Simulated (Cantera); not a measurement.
A closed system holds: 1 mol CHF3, 0.0078 mol Si, at 1600 K and 1330 Pa.

Cantera equilibrium calculation (NASA polynomials, part measured and part estimated; ideal gas, pure solids and liquids). Candidate condensed phases: C, C6H6, C7H8, C8H18, Si, SiC; 113 gas species. Gases not in the tables: C2F6 and larger saturated fluorocarbons. The numbers say what is thermodynamically allowed, not how fast it happens.

Base state: HF 0.666, CF4 0.327, SiF4 0.00520, CF2 0.000857, F 0.000186, CF3 0.000124 (mole fractions); condensed: C(graphite).

What changes in the equilibrium state with this change: CHF3 replaced by c-C4F8?


```json
[
 {"species": "CF4", "before": "0.327", "after": "0.994"},
 {"species": "SiF4", "before": "0.00520", "after": "0.00390"},
 {"species": "CF2", "before": "0.000857", "after": "0.00149"},
 {"species": "HF", "before": "0.666", "after": "0"},
 {"species": "CF3", "before": "0.000124", "after": "0.000286"},
 {"species": "F", "before": "0.000186", "after": "0.000245"},
 {"species": "C(graphite), mol", "before": "0.507", "after": "2.01"}
]
```
The feed counts by its element totals alone.
